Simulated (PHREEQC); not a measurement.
1.6 mol of Quartz (SiO2) reacts with 1 kg of water holding 10 mmol/kgw KCl at 40 °C by the database's rate law, with 1.5 m² per mol, salt factor 1. O2 is buffered at 0.21 atm. CO2 is held at log p = -2.5 (atm). Precipitation was switched off in this run.

Computed with PHREEQC (ion-association model, phreeqc.dat).

Task: Predict dissolved Si (mol/kgw), SI of Quartz at time (s) = 5620000, 7.88e7.

Result: 
| time (s) | dissolved Si (mol/kgw) | SI of Quartz |
|---|---|---|
| 5620000 | 1.55e-6 | -2.04 |
| 7.88e7 | 2.05e-5 | -0.92 |

Species that the database lacks are ignored. At this temperature some constants are extrapolated from 25 °C, and those without enthalpy data are left unchanged.
